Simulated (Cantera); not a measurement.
Charge: 1 mol CHF3, 0.024 mol CH4, 2.1 mol H2, held at 2023.15 K and 488 Torr.

These are equilibrium values from Cantera (NASA tables, ideal gas, pure condensed phases), not measurements of a reactor. Candidate condensed phases: C, C6H6, C7H8, C8H18; 95 gas species. Kinetics and transport are ignored.

Base state: HF 0.723, H2 0.276, H 0.00124, C2H2 (acetylene) 0.000247, CH4 1.97e-5 (mole fractions); condensed: C(graphite).

**Question.** What changes in the equilibrium state with this change: CHF3 replaced by c-C4F8?

**Answer.** 
| species | before | after |
|---|---|---|
| HF | 0.723 | 0.819 |
| CF4 | <1e-9 | 0.172 |
| CF2 | 9.52e-9 | 0.00693 |
| H2 | 0.276 | 4.86e-7 |
| CF3 | <1e-9 | 0.00101 |
| C2H2 (acetylene) | 0.000247 | <1e-9 |
| CHF3 | <1e-9 | 3.00e-5 |
| CH4 | 1.97e-5 | <1e-9 |
| C(graphite), mol | 1.02 | 3.08 |
The feed counts by its element totals alone. Gases not in the tables: C2F6 and larger saturated fluorocarbons.

**Question.** What changes in the equilibrium state with this change: temperature from 2023.15 K to 3023.15 K?

**Answer.** 
| species | before | after |
|---|---|---|
| HF | 0.723 | 0.685 |
| H2 | 0.276 | 0.202 |
| H | 0.00124 | 0.0945 |
| C2H2 (acetylene) | 0.000247 | 0.0135 |
| C3 | <1e-9 | 0.000613 |
| C | <1e-9 | 9.70e-5 |
| C(graphite), mol | 1.02 | 0.879 |
